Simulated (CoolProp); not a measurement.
A simple Rankine cycle with R1234ze(E): condensing at 316.15 K, boiler at 2.47 MPa, turbine inlet 365.1 K, turbine efficiency 0.75, pump efficiency 0.6, no recuperator. Each further row changes one setting.

Values from CoolProp's reference Helmholtz-energy equation of state, Thol 2016.

```
case                             thermal efficiency (%)  net work (kJ/kg)  heat in (kJ/kg)  turbine exit temperature (K)  volume ratio over the turbine
-------------------------------  ----------------------  ----------------  ---------------  ----------------------------  -----------------------------
as stated                                           7.1                 …              171                         322.1                           3.62
turbine inlet 385.1 K                                 …              14.8              200                         348.0                           3.30
condensing temperature 308.15 K                     8.3                 …              182                         315.8                           4.56
boiler pressure 1.73 MPa                              …              10.1              189                         341.4                           2.21
turbine efficiency 0.65                             6.0              10.2              171                             …                              …
```

**Question.** Complete the blanks.

**Answer.** 
- as stated, net work (kJ/kg): 12.1
- turbine inlet 385.1 K, thermal efficiency (%): 7.4
- condensing temperature 308.15 K, net work (kJ/kg): 15.1
- boiler pressure 1.73 MPa, thermal efficiency (%): 5.4
- turbine efficiency 0.65, turbine exit temperature (K): 323.9
- turbine efficiency 0.65, volume ratio over the turbine: 3.65
